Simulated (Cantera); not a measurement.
**Equilibrium for silicon oxide and oxynitride deposition: HMDSO + O₃ + H₂**

A closed system holds: 1 mol HMDSO, a varied amount of O₃, 37 mol H₂, equilibrated at 0.133 bar.

Equilibrium computed with Cantera from the NASA thermochemical tables; the gas is ideal and each condensed phase is pure. Candidate condensed phases: C, C₆H₆, C₇H₈, C₈H₁₈, H₂O, Si, SiC, SiO₂; 123 gas species. The feed counts by its element totals alone. Mutual solubility and eutectic melting of coexisting phases are not modelled. The tables hold silica as quartz up to 1696 K and as liquid above; real silica turns to tridymite and cristobalite and melts near 1996 K. Equilibrium is a limit: real reactors are often held back by kinetics, nucleation or transport.

Stable condensed phases:

```
T in K \ n(O₃) in mol
         0.85  1.1  1.4  1.7    2  2.3  2.6  2.9  3.2  3.5  3.8
   1673     A    B    B    B    C    C    C    D    D    D    D
   1648     A    B    B    C    C    C    C    D    D    D    D
   1623     A    B    C    C    C    C    C    D    D    D    D
   1598     A    B    C    C    C    C    C    C    D    D    D
   1573     A    C    C    C    C    C    C    C    D    D    D
   1548     A    C    C    C    C    C    C    C    D    D    D
   1523     A    C    C    C    C    C    C    C    D    D    D
   1498     A    C    C    C    C    C    C    C    D    D    D
   1473     A    C    C    C    C    C    C    E    D    D    D
   1448     F    F    F    F    F    E    E    E    D    D    D
   1423     F    F    F    F    E    E    E    E    D    D    D
```

A: C + SiC; B: SiC; C: SiC + SiO₂; D: SiO₂; E: C + SiO₂; F: C + SiC + SiO₂.
